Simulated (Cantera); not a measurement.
A freely propagating, adiabatic, planar premixed flame of C2H4 : O2 : N2 = 1 : 2 : 7.52 (molar parts), equivalence ratio 1.5, unburnt at 673 K and 10.0 bar; mixture-averaged transport, grid criteria slope 0.08 and curve 0.16, no radiation.

Computed with Cantera and GRI-Mech 3.0 (53 species, 325 reactions). GRI-Mech 3.0 was tuned for natural gas; its chemistry of ethylene as a main component is partial and can be far from experiment. Burning velocities carry a grid error of a few per cent, more on coarse grids.

Problem. How do the results move with these cheaper or finer settings: unity-Lewis-number transport; multicomponent transport; multicomponent+Soret transport; grid criteria slope 0.5, curve 1; grid criteria slope 0.25, curve 0.5; grid criteria slope 0.03, curve 0.06?

Solution. 
```
setting                               laminar burning velocity  thermal thickness  peak x(CH2O)  peak x(C2H6)  grid points
------------------------------------  ------------------------  -----------------  ------------  ------------  -----------
as above                                              192 cm/s          0.0291 mm       0.00295      0.000353          140
unity-Lewis-number transport                          152 cm/s          0.0311 mm       0.00231      0.000195          142
multicomponent transport                              192 cm/s          0.0296 mm       0.00297      0.000355          140
multicomponent+Soret transport                        191 cm/s          0.0293 mm       0.00299      0.000337          140
grid criteria slope 0.5, curve 1                      200 cm/s          0.0346 mm       0.00290      0.000337           35
grid criteria slope 0.25, curve 0.5                   196 cm/s          0.0308 mm       0.00293      0.000345           63
grid criteria slope 0.03, curve 0.06                  191 cm/s          0.0285 mm       0.00296      0.000355          339
```
The base run took roughly 12 core-seconds.
Unity Lewis numbers drop preferential diffusion, which matters most where H2 and H carry the flame; Soret adds thermal diffusion.
